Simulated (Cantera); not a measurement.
# Dilute partial oxidation

An isothermal, constant-pressure homogeneous reactor starts with C2H4 : O2 : N2 = 0.015 : 0.025 : 1 (molar parts), equivalence ratio 1.8, at 1475 K and 110000 Pa.

Detailed kinetics in Cantera: GRI-Mech 3.0 (53 species, 325 reactions). GRI-Mech 3.0 was tuned for natural gas; its chemistry of ethylene as a main component is partial and can be far from experiment. The temperature is held fixed by assumption; the heat of reaction is taken as removed at once.

```
t (s)       x C2H4      x O2    x HCN     x CO     x N2O     x CH4       x H
--------  --------  --------  -------  -------  --------  --------  --------
5.00e-5     0.0144    0.0240   <1e-12  1.96e-6  5.31e-12   2.68e-8   1.24e-6
0.000101    0.0108    0.0212  8.06e-8  0.00220   2.23e-9  0.000109  0.000465
0.000206   0.00171   0.00868  2.99e-6   0.0166   9.10e-9  0.000666  0.000492
0.000417  0.000151   0.00293  8.05e-6   0.0221   1.11e-8  0.000462  0.000532
0.000847   2.45e-5  0.000845  1.21e-5   0.0233   8.97e-9  0.000279  0.000269
0.00172    1.62e-5  0.000370  1.30e-5   0.0233   6.64e-9  0.000261   8.93e-5
0.00349    1.24e-5  0.000202  1.32e-5   0.0232   5.00e-9  0.000266   4.01e-5
0.00707    8.70e-6  0.000112  1.32e-5   0.0230   3.61e-9  0.000272   2.09e-5
0.0143     5.84e-6   6.00e-5  1.32e-5   0.0229   2.42e-9  0.000278   1.13e-5
0.0291     4.00e-6   3.02e-5  1.32e-5   0.0227   1.48e-9  0.000283   6.14e-6
0.0590     3.04e-6   1.41e-5  1.32e-5   0.0225  8.19e-10  0.000286   3.46e-6
0.120      2.64e-6   5.65e-6  1.31e-5   0.0223  4.48e-10  0.000289   2.16e-6
0.243      2.53e-6   1.58e-6  1.31e-5   0.0220  2.94e-10  0.000291   1.63e-6
0.493      2.55e-6   1.81e-7  1.31e-5   0.0217  2.28e-10  0.000293   1.48e-6
1.00       2.63e-6   2.57e-9  1.31e-5   0.0211  1.70e-10  0.000296   1.48e-6
```
x: mole fraction; the columns are a selection and need not sum to one.

Equilibrium at this temperature and pressure: C2H4 <1e-12, O2 <1e-12, HCN 9.81e-9, CO 0.0217, N2O <1e-12, CH4 5.21e-11, H 1.58e-6 (gas phase only).
